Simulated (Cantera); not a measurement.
A Cantera script and what it prints.

```python
import numpy as np
import cantera as ct

gas_names = """
    C CF CF2 CF3 CF4 C2 C2F2 C2F4 C3 C4 C5 F F2
""".split()
cond_names = """
    C(gr)
""".split()


# ... load() reads the species with a 1 bar reference pressure and builds the phases ...
atoms = {
    'C2F6': {'C': 2, 'F': 6},
}
top_T = {'C(gr)': 4500}  # K; cautious upper limits of use, not melting points


# ... equilibrate(T, P, feed) seeds the gas with the atoms and calls Mixture.equilibrate('TP', solver="vcs", rtol=1e-11, max_steps=5000) ...
results = []
feed = {'C2F6': 1}  # mol
T = 3023  # K
P = 4.2  # Pa
mix = equilibrate(T, P, feed)
results.append((T, P, feed, dict(zip(mix.species_names, mix.species_moles))))
print(gas.report(threshold=1e-06))
for i in range(1, mix.n_phases):
    print(f"{mix.phase(i).name:16s} {mix.phase_moles(i):12.5e} mol")
```

Result:

```
       temperature   3023 K
          pressure   4.2 Pa
           density   3.0461e-06 kg/m^3
  mean mol. weight   18.229 kg/kmol
   phase of matter   gas

                          1 kg             1 kmol
                     ---------------   ---------------
          enthalpy        1.5208e+07        2.7723e+08  J
   internal energy        1.3829e+07        2.5209e+08  J
           entropy             16564        3.0195e+05  J/K
    Gibbs function       -3.4866e+07       -6.3558e+08  J
 heat capacity c_p            1209.9             22056  J/K
 heat capacity c_v            753.83             13742  J/K

                      mass frac. Y      mole frac. X     chem. pot. / RT
                     ---------------   ---------------   ---------------
                 C            0.1173           0.17802           -5.8493
                CF          0.019139          0.011251           -35.807
               CF2        4.5111e-05        1.6444e-05           -65.766
                C2          0.017959          0.013628           -11.699
                C3          0.031342          0.015856           -17.548
                C4        1.7898e-05        6.7909e-06           -23.397
                C5        1.4442e-05        4.3838e-06           -29.246
                 F           0.81418           0.78121           -29.958
     [   +5 minor]        1.2082e-08        4.9983e-09

C(gr)             0.00000e+00 mol
```

These are equilibrium values from Cantera (NASA tables, ideal gas, pure condensed phases), not measurements of a reactor. The feed counts by its element totals alone.
